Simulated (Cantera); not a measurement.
Reactions in the system F-Mg-N

Cantera with NASA thermochemical tables; ideal gases at 1 bar, condensed phases pure. Values are per mole of reaction as written; species without (g) are pure solids or liquids, kept so even where they would boil at 1 bar.

3 MgF₂ + N₂(g) = 2 NF₃(g) + 3 Mg

```csv
T (K),ΔH° (kJ),ΔS° (J/K),ΔG° (kJ),log10 K,condensed phases
875,3094.1,225.9,2896.4,-172.90,"MgF₂(s), Mg(s)"
925,3118.4,252.2,2885.1,-162.92,"MgF₂(s), Mg(l)"
975,3117.9,251.7,2872.5,-153.89,"MgF₂(s), Mg(l)"
1025,3117.3,251.1,2859.9,-145.74,"MgF₂(s), Mg(l)"
1075,3116.8,250.6,2847.4,-138.35,"MgF₂(s), Mg(l)"
1125,3116.2,250.1,2834.9,-131.62,"MgF₂(s), Mg(l)"
1175,3115.6,249.5,2822.4,-125.47,"MgF₂(s), Mg(l)"
1225,3114.9,249.0,2809.9,-119.81,"MgF₂(s), Mg(l)"
```
